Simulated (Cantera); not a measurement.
# Dilute partial oxidation

An isothermal, constant-pressure homogeneous reactor starts with C2H6 : O2 : N2 = 0.007 : 0.022 : 1 (molar parts), equivalence ratio 1.1, at 975 K and 2.60 bar.

Computed with Cantera and GRI-Mech 3.0 (53 species, 325 reactions). Below about 1000 K GRI-Mech 3.0 lacks low-temperature oxidation paths. The temperature is held fixed by assumption; the heat of reaction is taken as removed at once.

```json
[
 {"t (s)": "1.00e-6", "x C2H6": "0.00680", "x O2": "0.0214", "x C2H": "<1e-12", "x CH4": "<1e-12", "x O": "<1e-12", "x H": "<1e-12"},
 {"t (s)": "6.09e-6", "x C2H6": "0.00680", "x O2": "0.0214", "x C2H": "<1e-12", "x CH4": "<1e-12", "x O": "<1e-12", "x H": "<1e-12"},
 {"t (s)": "3.71e-5", "x C2H6": "0.00680", "x O2": "0.0214", "x C2H": "<1e-12", "x CH4": "3.24e-12", "x O": "<1e-12", "x H": "<1e-12"},
 {"t (s)": "0.000226", "x C2H6": "0.00680", "x O2": "0.0214", "x C2H": "<1e-12", "x CH4": "1.13e-10", "x O": "<1e-12", "x H": "<1e-12"},
 {"t (s)": "0.00137", "x C2H6": "0.00680", "x O2": "0.0214", "x C2H": "<1e-12", "x CH4": "2.97e-9", "x O": "<1e-12", "x H": "1.01e-12"},
 {"t (s)": "0.00837", "x C2H6": "0.00680", "x O2": "0.0214", "x C2H": "<1e-12", "x CH4": "3.40e-8", "x O": "<1e-12", "x H": "2.07e-12"},
 {"t (s)": "0.0509", "x C2H6": "0.00680", "x O2": "0.0214", "x C2H": "<1e-12", "x CH4": "2.07e-7", "x O": "<1e-12", "x H": "6.40e-12"},
 {"t (s)": "0.310", "x C2H6": "0.00679", "x O2": "0.0214", "x C2H": "<1e-12", "x CH4": "8.88e-7", "x O": "1.99e-12", "x H": "4.05e-11"},
 {"t (s)": "1.89", "x C2H6": "1.06e-6", "x O2": "0.00281", "x C2H": "<1e-12", "x CH4": "5.03e-5", "x O": "2.51e-8", "x H": "1.36e-7"},
 {"t (s)": "11.5", "x C2H6": "2.17e-11", "x O2": "4.90e-5", "x C2H": "<1e-12", "x CH4": "3.77e-7", "x O": "8.90e-10", "x H": "6.00e-8"},
 {"t (s)": "70.0", "x C2H6": "2.70e-12", "x O2": "2.45e-8", "x C2H": "<1e-12", "x CH4": "3.04e-7", "x O": "<1e-12", "x H": "4.73e-9"}
]
```
x: mole fraction; the columns are a selection and need not sum to one.

Equilibrium at this temperature and pressure: C2H6 <1e-12, O2 <1e-12, C2H <1e-12, CH4 1.63e-9, O <1e-12, H 4.13e-11 (gas phase only).
